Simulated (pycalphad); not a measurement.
Computed with pycalphad from the COST 507 light-alloy database (1999), at 1 atm. These are 1990s assessments: newer ones move some temperatures and phases. Kinetics are ignored, which matters at the lower temperatures.

Task: How does the equilibrium phase assembly of Ti-34.4Si (at.%) change on cooling from 2327 °C to 227 °C?

Result: 
| T (°C) | phases above | phases below |
|---|---|---|
| 2102.1 | liquid | liquid + SI3TI5 |
| 1339.8 | liquid + SI3TI5 | bcc + SI3TI5 |
| 1170.1 | bcc + SI3TI5 | SI3TI5 + SITI3 |
Changes were sought between steps of 100 K, so a narrower field can be missed.

Database names, with the compositions (at.%) that they take in these runs: SI3TI5: Ti 63 Si 36; SITI3: Ti 75 Si 25.
